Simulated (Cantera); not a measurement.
Charge: 1 mol SrF2, 0.33 mol N2, held at 575 °C and 1.33 mbar.

Method: chemical equilibrium by Gibbs-energy minimisation in Cantera with the NASA 1993 tables (ideal gas, pure condensed phases). Candidate condensed phases: Sr, SrF2; 10 gas species. Rates play no part.

Task: What is the equilibrium state?

Result: 
- x(N2) = 1.00
- n(SrF2(s)) = 1.00 mol
- gas amount = 0.3300 mol
- log10 activity of Sr(s) (absent) = -17.09
